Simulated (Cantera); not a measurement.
Input (Python, Cantera) and output of one run.

```python
import numpy as np
import cantera as ct

gas_names = [...]  # 169 gases of nasa_gas.yaml made of C, H, N, O
cond_names = """
    C(gr) C6H6(L) C7H8(L) C8H18(L),n-octa H2O(s) H2O(L)
""".split()


# ... load() reads the species with a 1 bar reference pressure and builds the phases ...
atoms = {
    'C2H6': {'C': 2, 'H': 6},
    'O2': {'O': 2},
    'N2': {'N': 2},
}
top_T = {'C(gr)': 4500}  # K; cautious upper limits of use, not melting points


# ... equilibrate(T, P, feed) seeds the gas with the atoms and calls Mixture.equilibrate('TP', solver="vcs", rtol=1e-11, max_steps=5000) ...
results = []
feed = {'C2H6': 1, 'O2': 1.3, 'N2': 44}  # mol
P = 133.322  # Pa
for T in [2000, 2250, 2500, 2750, 3000, 3250, 3500, 3750, 4000, 4250, 4500, 4750, 5000]:
    mix = equilibrate(T, P, feed)
    results.append((T, P, feed, dict(zip(mix.species_names, mix.species_moles))))

top = {s: max(r[3][s] / sum(r[3][g] for g in gas_names) for r in results) for s in gas_names}
cols = sorted((s for s in top if top[s] > 0.0001), key=lambda s: -top[s])[:5]
seen = [c for c in cond_names if any(r[3].get(c, 0) > 1e-12 for r in results)]
print("log10 of partial pressures in bar; condensed amounts in mol")
print(f"{'T/K':>10s}" + "".join(f"{s[:9]:>10s}" for s in cols + seen))
for T, P, feed, n in results:
    ng = sum(n[g] for g in gas_names)
    print(f"{T:10.4g}" + "".join(f"{np.log10(max(n[s] / ng * P / 1e5, 1e-99)):10.3f}" for s in cols)
          + "".join(f"{n.get(c, 0):10.4g}" for c in seen))
```

Result:

```
log10 of partial pressures in bar; condensed amounts in mol
       T/K        N2         N         H        H2        CO
      2000    -2.924   -10.507    -4.895    -4.212    -4.287
      2250    -2.931    -9.116    -4.306    -4.354    -4.291
      2500    -2.944    -8.006    -3.957    -4.715    -4.293
      2750    -2.951    -7.095    -3.844    -5.358    -4.294
      3000    -2.952    -6.332    -3.823    -6.043    -4.295
      3250    -2.953    -5.686    -3.820    -6.652    -4.295
      3500    -2.955    -5.132    -3.819    -7.181    -4.296
      3750    -2.961    -4.653    -3.822    -7.646    -4.299
      4000    -2.974    -4.238    -3.828    -8.060    -4.309
      4250    -3.004    -3.880    -3.841    -8.443    -4.344
      4500    -3.063    -3.577    -3.867    -8.811    -4.442
      4750    -3.172    -3.334    -3.908    -9.178    -4.654
      5000    -3.349    -3.154    -3.963    -9.542    -5.026
```

These are equilibrium values from Cantera (NASA tables, ideal gas, pure condensed phases), not measurements of a reactor.
